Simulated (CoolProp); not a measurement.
Saturation properties of CF3OCH3 (HFE-143m) (Tc = 377.9 K, pc = 36.45 bar, ω = 0.289).

The numbers come from the reference Helmholtz-energy equation of state, Akasaka 2012 in CoolProp.

```json
[
 {"T (K)": "249.7", "p (bar)": "1.019", "vapour density (kg/m³)": "5.168", "enthalpy of vaporisation (kJ/kg)": "214.2", "liquid cp (kJ/(kg K))": "1.344"},
 {"T (K)": "257.9", "p (bar)": "1.439", "vapour density (kg/m³)": "7.163", "enthalpy of vaporisation (kJ/kg)": "208.8", "liquid cp (kJ/(kg K))": "1.360"},
 {"T (K)": "266", "p (bar)": "1.975", "vapour density (kg/m³)": "9.683", "enthalpy of vaporisation (kJ/kg)": "203.1", "liquid cp (kJ/(kg K))": "1.378"},
 {"T (K)": "274.2", "p (bar)": "2.664", "vapour density (kg/m³)": "12.90", "enthalpy of vaporisation (kJ/kg)": "197.2", "liquid cp (kJ/(kg K))": "1.398"},
 {"T (K)": "282.4", "p (bar)": "3.522", "vapour density (kg/m³)": "16.92", "enthalpy of vaporisation (kJ/kg)": "190.9", "liquid cp (kJ/(kg K))": "1.421"},
 {"T (K)": "290.6", "p (bar)": "4.576", "vapour density (kg/m³)": "21.88", "enthalpy of vaporisation (kJ/kg)": "184.3", "liquid cp (kJ/(kg K))": "1.447"},
 {"T (K)": "298.8", "p (bar)": "5.853", "vapour density (kg/m³)": "27.98", "enthalpy of vaporisation (kJ/kg)": "177.3", "liquid cp (kJ/(kg K))": "1.477"},
 {"T (K)": "307", "p (bar)": "7.380", "vapour density (kg/m³)": "35.43", "enthalpy of vaporisation (kJ/kg)": "169.8", "liquid cp (kJ/(kg K))": "1.512"},
 {"T (K)": "315.2", "p (bar)": "9.188", "vapour density (kg/m³)": "44.52", "enthalpy of vaporisation (kJ/kg)": "161.8", "liquid cp (kJ/(kg K))": "1.554"}
]
```

It boils at 249.6 K under 1 atm.
